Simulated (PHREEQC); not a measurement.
Part of a PHREEQC output (ion-association model, wateq4f.dat) (species under 1e-09 mol/kgw left out):

```
Initial solution 1.

-----------------------------Solution composition------------------------------

	Elements           Molality       Moles

	K                 3.260e-01   3.260e-01
	P                 3.230e-01   3.230e-01

----------------------------Description of solution----------------------------

                                       pH  =   4.656      Charge balance
                                       pe  =   4.000
                        Activity of water  =   0.989
                 Ionic strength (mol/kgw)  =   3.293e-01
                       Mass of water (kg)  =   1.000e+00
                 Total alkalinity (eq/kg)  =   3.000e-03
                       Temperature (°C)  =  80.00
                  Electrical balance (eq)  =   1.710e-14
 Percent error, 100*(Cat-|An|)/(Cat+|An|)  =   0.00
                               Iterations  =  10
                                  Total H  = 1.116554e+02
                                  Total O  = 5.679822e+01

----------------------------Distribution of species----------------------------

                                               Log       Log       Log    mole V
   Species          Molality    Activity  Molality  Activity     Gamma  cm³/mol

   H+              2.908e-05   2.209e-05    -4.536    -4.656    -0.119      0.00
   OH-             1.714e-08   1.094e-08    -7.766    -7.961    -0.195     (0)
   H2O             5.551e+01   9.890e-01     1.744    -0.005     0.000     18.54
K             3.260e-01
   K+              3.255e-01   2.101e-01    -0.487    -0.678    -0.190     (0)
   KHPO4-          4.743e-04   3.281e-04    -3.324    -3.484    -0.160     (0)
P             3.230e-01
   H2PO4-          3.177e-01   2.198e-01    -0.498    -0.658    -0.160     (0)
   HPO4-2          3.707e-03   8.011e-04    -2.431    -3.096    -0.665     (0)
   H3PO4           1.153e-03   1.243e-03    -2.938    -2.905     0.033     (0)
   KHPO4-          4.743e-04   3.281e-04    -3.324    -3.484    -0.160     (0)
   PO4-3           1.299e-09   4.135e-11    -8.887   -10.384    -1.497     (0)

------------------------------Saturation indices-------------------------------

  Phase               SI** log IAP   log K(353 K,   1 atm)

  H2(g)           -17.31    -20.66   -3.35  H2
  H2O(g)           -0.31     -0.00    0.31  H2O
  O2(g)           -32.97    -36.08   -3.11  O2

**For a gas, SI = log10(fugacity). Fugacity = pressure * phi / 1 atm.
  For ideal gases, phi = 1.
```

Task: What share of the P does its main species hold, and what mean charge does dissolved P carry?

Result: H2PO4- holds 98 % of the P; over all its species the charge per P is -1.01.

No solid was allowed to form. H3PO4, which wateq4f.dat lacks, is added to it with the constant of phreeqc.dat. At this temperature some constants are extrapolated from 25 °C, and those without enthalpy data are left unchanged. Rows of some solids may be left out of the saturation table. The pe isn't typed and stays at its default of 4, so the indices of metals, sulfur and redox gases mean little. Solids whose constants lack an enthalpy keep their 25 °C log K in the table.
